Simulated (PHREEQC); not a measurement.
PHREEQC input (ion-association model, wateq4f.dat):

```
SOLUTION 1
  temp 25
  units mmol/kgw
  pH 7 charge
  Cl 16.8
  Mg 4.6
  C(4) 2.9
  Na 7.6
END
```

Output (species under 1e-10 mol/kgw left out):

```
Initial solution 1.

-----------------------------Solution composition------------------------------

	Elements           Molality       Moles

	C(4)              2.900e-03   2.900e-03
	Cl                1.680e-02   1.680e-02
	Mg                4.600e-03   4.600e-03
	Na                7.600e-03   7.600e-03

----------------------------Description of solution----------------------------

                                       pH  =   4.436      Charge balance
                                       pe  =   4.000
                        Activity of water  =   0.999
                 Ionic strength (mol/kgw)  =   2.144e-02
                       Mass of water (kg)  =   1.000e+00
                 Total alkalinity (eq/kg)  =  -2.532e-15
                       Total CO2 (mol/kg)  =   2.900e-03
                       Temperature (°C)  =  25.00
                  Electrical balance (eq)  =   1.144e-15
 Percent error, 100*(Cat-|An|)/(Cat+|An|)  =   0.00
                               Iterations  =   8
                                  Total H  = 1.110125e+02
                                  Total O  = 5.551206e+01

----------------------------Distribution of species----------------------------

                                               Log       Log       Log    mole V
   Species          Molality    Activity  Molality  Activity     Gamma  cm³/mol

   H+              4.133e-05   3.666e-05    -4.384    -4.436    -0.052      0.00
   OH-             3.162e-10   2.729e-10    -9.500    -9.564    -0.064     (0)
   H2O             5.551e+01   9.995e-01     1.744    -0.000     0.000     18.07
C(4)          2.900e-03
   CO2             2.859e-03   2.873e-03    -2.544    -2.542     0.002     (0)
   HCO3-           3.993e-05   3.484e-05    -4.399    -4.458    -0.059     (0)
   MgHCO3+         1.269e-06   1.099e-06    -5.896    -5.959    -0.063     (0)
   NaHCO3          1.287e-07   1.294e-07    -6.890    -6.888     0.002     (0)
   MgCO3           1.141e-10   1.147e-10    -9.943    -9.941     0.002     (0)
Cl            1.680e-02
   Cl-             1.680e-02   1.451e-02    -1.775    -1.838    -0.064     (0)
Mg            4.600e-03
   Mg+2            4.599e-03   2.696e-03    -2.337    -2.569    -0.232     (0)
   MgHCO3+         1.269e-06   1.099e-06    -5.896    -5.959    -0.063     (0)
   MgOH+           3.042e-10   2.669e-10    -9.517    -9.574    -0.057     (0)
   MgCO3           1.141e-10   1.147e-10    -9.943    -9.941     0.002     (0)
Na            7.600e-03
   Na+             7.600e-03   6.604e-03    -2.119    -2.180    -0.061     (0)
   NaHCO3          1.287e-07   1.294e-07    -6.890    -6.888     0.002     (0)

------------------------------Saturation indices-------------------------------

  Phase               SI** log IAP   log K(298 K,   1 atm)

  Brucite         -10.54      6.30   16.84  Mg(OH)2
  CO2(g)           -1.07     -2.54   -1.47  CO2
  H2(g)           -16.87    -20.02   -3.15  H2
  H2O(g)           -1.51     -0.00    1.51  H2O
  Halite           -5.60     -4.02    1.58  NaCl
  Magnesite        -4.89    -12.92   -8.03  MgCO3
  Nahcolite        -6.09     -6.64   -0.55  NaHCO3
  Natron          -13.40    -14.71   -1.31  Na2CO3:10H2O
  O2(g)           -49.44    -52.34   -2.89  O2
  Thermonatrite   -14.84    -14.71    0.12  Na2CO3:H2O
  Trona           -20.56    -21.35   -0.80  NaHCO3:Na2CO3:2H2O

**For a gas, SI = log10(fugacity). Fugacity = pressure * phi / 1 atm.
  For ideal gases, phi = 1.
```

Precipitation was switched off in this run. Rows of some solids may be left out of the saturation table. The pe isn't typed and stays at its default of 4, so the indices of metals, sulfur and redox gases mean little.
